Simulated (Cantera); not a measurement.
Source: NASA polynomial tables (part measured, part estimated), evaluated in Cantera. Values are per mole of reaction as written; species without (g) are pure solids or liquids, kept so even where they would boil at 1 bar. NbO: taken at fixed stoichiometry.

4 NbO + N2(g) + 6 OH(g) = 2 Nb2O5 + 2 NH3(g)

```json
[
 {"T (K)": "2025", "ΔH° (kJ)": "-2164.5", "ΔS° (J/K)": "-652.3", "ΔG° (kJ)": "-843.7", "log10 K": "21.76", "condensed phases": "NbO(s), Nb2O5(l)"},
 {"T (K)": "2125", "ΔH° (kJ)": "-2150.6", "ΔS° (J/K)": "-645.6", "ΔG° (kJ)": "-778.8", "log10 K": "19.14", "condensed phases": "NbO(s), Nb2O5(l)"},
 {"T (K)": "2225", "ΔH° (kJ)": "?", "ΔS° (J/K)": "?", "ΔG° (kJ)": "?", "log10 K": "?", "condensed phases": "NbO(l), Nb2O5(l)"},
 {"T (K)": "2325", "ΔH° (kJ)": "-2465.1", "ΔS° (J/K)": "-787.9", "ΔG° (kJ)": "-633.2", "log10 K": "14.22", "condensed phases": "NbO(l), Nb2O5(l)"},
 {"T (K)": "2425", "ΔH° (kJ)": "?", "ΔS° (J/K)": "?", "ΔG° (kJ)": "?", "log10 K": "?", "condensed phases": "NbO(l), Nb2O5(l)"},
 {"T (K)": "2525", "ΔH° (kJ)": "-2438.5", "ΔS° (J/K)": "-777.0", "ΔG° (kJ)": "-476.7", "log10 K": "9.86", "condensed phases": "NbO(l), Nb2O5(l)"},
 {"T (K)": "2625", "ΔH° (kJ)": "?", "ΔS° (J/K)": "?", "ΔG° (kJ)": "?", "log10 K": "?", "condensed phases": "NbO(l), Nb2O5(l)"},
 {"T (K)": "2725", "ΔH° (kJ)": "-2411.9", "ΔS° (J/K)": "-766.8", "ΔG° (kJ)": "-322.3", "log10 K": "6.18", "condensed phases": "NbO(l), Nb2O5(l)"},
 {"T (K)": "2825", "ΔH° (kJ)": "-2398.7", "ΔS° (J/K)": "-762.1", "ΔG° (kJ)": "-245.9", "log10 K": "4.55", "condensed phases": "NbO(l), Nb2O5(l)"},
 {"T (K)": "2925", "ΔH° (kJ)": "-2385.5", "ΔS° (J/K)": "-757.5", "ΔG° (kJ)": "-169.9", "log10 K": "3.03", "condensed phases": "NbO(l), Nb2O5(l)"}
]
```

Problem. Fill in the missing entries.

Solution. 
- 2225, ΔH° (kJ): -2478.5
- 2225, ΔS° (J/K): -793.8
- 2225, ΔG° (kJ): -712.3
- 2225, log10 K: 16.72
- 2425, ΔH° (kJ): -2451.8
- 2425, ΔS° (J/K): -782.3
- 2425, ΔG° (kJ): -554.7
- 2425, log10 K: 11.95
- 2625, ΔH° (kJ): -2425.2
- 2625, ΔS° (J/K): -771.8
- 2625, ΔG° (kJ): -399.3
- 2625, log10 K: 7.94
